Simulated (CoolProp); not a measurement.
The fluid at 328.45 K and 0.937 MPa is throttled through a valve to 0.619 MPa with no heat exchange. The same conditions are run with several fluids, on thermodynamics alone (safety and materials aside).

Model: reference Helmholtz-energy equation of state of each fluid (acetone: Lemmon 2006; isohexane: Lemmon 2006; R1224YDZ: Akasaka 2023; R113: Marx 1992; o-xylene: Zhou 2012), in CoolProp.

```json
[
 {"fluid": "acetone", "temperature change (K)": "+0.1", "final density (kg/m³)": "750"},
 {"fluid": "isohexane", "temperature change (K)": "+0.1", "final density (kg/m³)": "621"},
 {"fluid": "R1224YDZ", "temperature change (K)": "+0.0", "final density (kg/m³)": "1270"},
 {"fluid": "R113", "temperature change (K)": "+0.1", "final density (kg/m³)": "1490"},
 {"fluid": "o-xylene", "temperature change (K)": "+0.1", "final density (kg/m³)": "851"}
]
```
